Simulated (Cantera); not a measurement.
## Premixed flame

A freely propagating, adiabatic, planar premixed flame of 8.06 % C2H4, 16.1 % O2, 75.8 % N2, unburnt at 573 K and 10.0 bar; mixture-averaged transport, grid criteria slope 0.08 and curve 0.16, no radiation.

Cantera simulation using GRI-Mech 3.0 (53 species, 325 reactions); the numbers are that mechanism's predictions, not measurements. GRI-Mech 3.0 was tuned for natural gas; its chemistry of ethylene as a main component is partial and can be far from experiment. Burning velocities carry a grid error of a few per cent, more on coarse grids.

| z (mm) | T (K) | u (m/s) | x C2H4 | x O2 | x C2H | x HO2 | x CH3 | x NO2 |
|---|---|---|---|---|---|---|---|---|
| -0.136 | 573 | 0.808 | 0.0805 | 0.161 | <1e-8 | 3.37e-7 | <1e-8 | <1e-8 |
| -0.0909 | 575 | 0.812 | 0.0803 | 0.161 | <1e-8 | 2.17e-6 | <1e-8 | <1e-8 |
| -0.0682 | 582 | 0.824 | 0.0800 | 0.160 | <1e-8 | 9.84e-6 | <1e-8 | <1e-8 |
| -0.0455 | 621 | 0.885 | 0.0784 | 0.156 | <1e-8 | 6.14e-5 | 5.39e-8 | 5.21e-8 |
| -0.0227 | 873 | 1.27 | 0.0671 | 0.132 | <1e-8 | 0.000541 | 7.57e-6 | 3.22e-7 |
| -0.0114 | 1212 | 1.79 | 0.0470 | 0.0981 | 1.08e-8 | 0.000878 | 0.000210 | 2.59e-7 |
| 0 | 1585 | 2.38 | 0.0212 | 0.0584 | 5.67e-7 | 0.000496 | 0.000762 | 6.19e-8 |
| 0.0114 | 1827 | 2.78 | 0.00645 | 0.0319 | 2.72e-6 | 0.000128 | 0.00101 | 1.55e-8 |
| 0.0227 | 1968 | 3.00 | 0.00151 | 0.0173 | 4.43e-6 | 4.02e-5 | 0.000919 | <1e-8 |
| 0.0455 | 2092 | 3.19 | 9.45e-5 | 0.00542 | 3.37e-6 | 7.81e-6 | 0.000537 | <1e-8 |
| 0.0909 | 2154 | 3.28 | 8.66e-6 | 0.000851 | 1.23e-6 | 7.47e-7 | 0.000212 | <1e-8 |
| 0.182 | 2172 | 3.31 | 2.67e-6 | 9.07e-5 | 4.10e-7 | 4.39e-8 | 8.82e-5 | <1e-8 |
| 0.364 | 2176 | 3.31 | 1.52e-6 | 8.38e-6 | 1.96e-7 | <1e-8 | 5.04e-5 | <1e-8 |
x: mole fraction of selected species; z is measured from the peak of heat release.

```yaml
laminar_burning_velocity: 80.6 cm/s
thermal_thickness: 0.0455 mm
peak x(C2H): 4.55e-6
peak x(HO2): 0.000878
peak x(CH3): 0.00101
grid_points: 128
```
